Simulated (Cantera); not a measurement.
Cantera run:

```python
import numpy as np
import cantera as ct

gas_names = """
    F FO FO2 F2 F2O FS2F,fluorodisu N NF NF2 NF3 NO NO2 NO3 N2 N2O O O2 O3 S SF SF2 SF3 SF4 SF5 SF6 SN
    SO SOF2 SO2 SO2F2 SO3 S2 S2F2,thiothiony S2O S8
""".split()
cond_names = """
    S(cr1) S(cr2) S(L)
""".split()


# ... load() reads the species with a 1 bar reference pressure and builds the phases ...
atoms = {
    'NF3': {'N': 1, 'F': 3},
    'SO2': {'S': 1, 'O': 2},
    'N2': {'N': 2},
}
top_T = {}  # K; cautious upper limits of use, not melting points


# ... equilibrate(T, P, feed) seeds the gas with the atoms and calls Mixture.equilibrate('TP', solver="vcs", rtol=1e-11, max_steps=5000) ...
results = []
feed = {'NF3': 1, 'SO2': 0.01, 'N2': 2.8}  # mol
P = 12  # Pa
for T in [1798, 1948, 2098, 2248, 2398, 2548, 2698, 2848, 2998, 3148, 3298]:
    mix = equilibrate(T, P, feed)
    results.append((T, P, feed, dict(zip(mix.species_names, mix.species_moles))))

top = {s: max(r[3][s] / sum(r[3][g] for g in gas_names) for r in results) for s in gas_names}
cols = sorted((s for s in top if top[s] > 1e-05), key=lambda s: -top[s])[:8]
seen = [c for c in cond_names if any(r[3].get(c, 0) > 1e-12 for r in results)]
print("log10 of partial pressures in bar; condensed amounts in mol")
print(f"{'T/K':>10s}" + "".join(f"{s[:9]:>10s}" for s in cols + seen))
for T, P, feed, n in results:
    ng = sum(n[g] for g in gas_names)
    print(f"{T:10.4g}" + "".join(f"{np.log10(max(n[s] / ng * P / 1e5, 1e-99)):10.3f}" for s in cols)
          + "".join(f"{n.get(c, 0):10.4g}" for c in seen))
```

It prints:

```
log10 of partial pressures in bar; condensed amounts in mol
       T/K        N2         F         N         O         S       SO2        SO        NO
      1798    -4.202    -4.244   -12.553    -7.899    -8.690    -6.812    -7.549    -8.071
      1948    -4.203    -4.244   -11.481    -7.232    -7.775    -7.000    -7.158    -7.770
      2098    -4.203    -4.244   -10.561    -6.755    -7.147    -7.506    -7.074    -7.608
      2248    -4.204    -4.245    -9.763    -6.524    -6.834    -8.541    -7.416    -7.649
      2398    -4.204    -4.245    -9.064    -6.454    -6.746    -9.900    -8.034    -7.819
      2548    -4.204    -4.245    -8.447    -6.436    -6.728   -11.244    -8.682    -8.012
      2698    -4.204    -4.245    -7.898    -6.429    -6.724   -12.472    -9.280    -8.193
      2848    -4.204    -4.245    -7.406    -6.427    -6.723   -13.579    -9.822    -8.359
      2998    -4.204    -4.245    -6.964    -6.425    -6.723   -14.579   -10.311    -8.510
      3148    -4.205    -4.246    -6.564    -6.424    -6.723   -15.486   -10.755    -8.647
      3298    -4.207    -4.246    -6.200    -6.424    -6.723   -16.313   -11.160    -8.773
```

Method: chemical equilibrium by Gibbs-energy minimisation in Cantera with the NASA 1993 tables (ideal gas, pure condensed phases).
